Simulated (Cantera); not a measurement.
## Reactions in the system K-N-O-S

Source: NASA polynomial tables (part measured, part estimated), evaluated in Cantera. Values are per mole of reaction as written; species without (g) are pure solids or liquids, kept so even where they would boil at 1 bar.

2 K2SO4 + 2 N2(g) ⇌ S2(g) + 4 K(g) + 4 NO2(g)

| T (K) | ΔH° (kJ) | ΔS° (J/K) | ΔG° (kJ) | log10 K |
|---|---|---|---|---|
| 1700 | 3242.2 | 835.3 | 1822.1 | -55.98 |
| 1750 | 3236.0 | 831.8 | 1780.4 | -53.14 |
| 1800 | 3230.0 | 828.4 | 1738.9 | -50.46 |
| 1850 | 3223.9 | 825.1 | 1697.6 | -47.93 |
| 1900 | 3217.9 | 821.9 | 1656.4 | -45.54 |
| 1950 | 3212.0 | 818.8 | 1615.4 | -43.27 |
| 2000 | 3206.1 | 815.8 | 1574.5 | -41.12 |
| 2050 | 3200.2 | 812.9 | 1533.8 | -39.08 |
